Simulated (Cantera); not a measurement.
# Gas-phase reforming

An isothermal, constant-pressure homogeneous reactor starts with 18.2 % CH₄, 81.8 % H₂O, at 1400 K and 0.158 atm.

Cantera simulation using GRI-Mech 3.0 (53 species, 325 reactions); the numbers are that mechanism's predictions, not measurements.

```json
[
 {"t (s)": "9.00e-6", "x CH₄": "0.182", "x H₂O": "0.818", "x H": "9.28e-9", "x H₂O₂": "<1e-12", "x O₂": "<1e-12", "x CH₂O": "<1e-12", "x H₂": "3.28e-8"},
 {"t (s)": "5.25e-5", "x CH₄": "0.182", "x H₂O": "0.818", "x H": "9.39e-9", "x H₂O₂": "<1e-12", "x O₂": "<1e-12", "x CH₂O": "<1e-12", "x H₂": "2.36e-7"},
 {"t (s)": "0.000306", "x CH₄": "0.182", "x H₂O": "0.818", "x H": "9.40e-9", "x H₂O₂": "<1e-12", "x O₂": "<1e-12", "x CH₂O": "1.21e-11", "x H₂": "1.42e-6"},
 {"t (s)": "0.00178", "x CH₄": "0.182", "x H₂O": "0.818", "x H": "9.85e-9", "x H₂O₂": "<1e-12", "x O₂": "<1e-12", "x CH₂O": "2.07e-9", "x H₂": "8.46e-6"},
 {"t (s)": "0.0104", "x CH₄": "0.182", "x H₂O": "0.818", "x H": "1.36e-8", "x H₂O₂": "<1e-12", "x O₂": "<1e-12", "x CH₂O": "1.31e-7", "x H₂": "5.81e-5"},
 {"t (s)": "0.0606", "x CH₄": "0.181", "x H₂O": "0.818", "x H": "3.72e-8", "x H₂O₂": "<1e-12", "x O₂": "1.13e-12", "x CH₂O": "1.83e-6", "x H₂": "0.000547"},
 {"t (s)": "0.353", "x CH₄": "0.176", "x H₂O": "0.815", "x H": "2.21e-7", "x H₂O₂": "<1e-12", "x O₂": "1.85e-11", "x CH₂O": "4.18e-6", "x H₂": "0.00659"},
 {"t (s)": "2.06", "x CH₄": "0.149", "x H₂O": "0.795", "x H": "1.05e-6", "x H₂O₂": "<1e-12", "x O₂": "3.79e-11", "x CH₂O": "2.54e-6", "x H₂": "0.0418"},
 {"t (s)": "12.0", "x CH₄": "0.0824", "x H₂O": "0.728", "x H": "3.31e-6", "x H₂O₂": "<1e-12", "x O₂": "5.39e-12", "x CH₂O": "8.35e-7", "x H₂": "0.143"},
 {"t (s)": "70.0", "x CH₄": "0.0352", "x H₂O": "0.584", "x H": "6.22e-6", "x H₂O₂": "<1e-12", "x O₂": "2.08e-12", "x CH₂O": "1.63e-7", "x H₂": "0.293"}
]
```
x: mole fraction; the columns are a selection and need not sum to one.

Equilibrium at this temperature and pressure: CH₄ 7.48e-9, H₂O 0.426, H 8.13e-6, H₂O₂ <1e-12, O₂ 1.20e-12, CH₂O 2.95e-9, H₂ 0.441 (gas phase only).
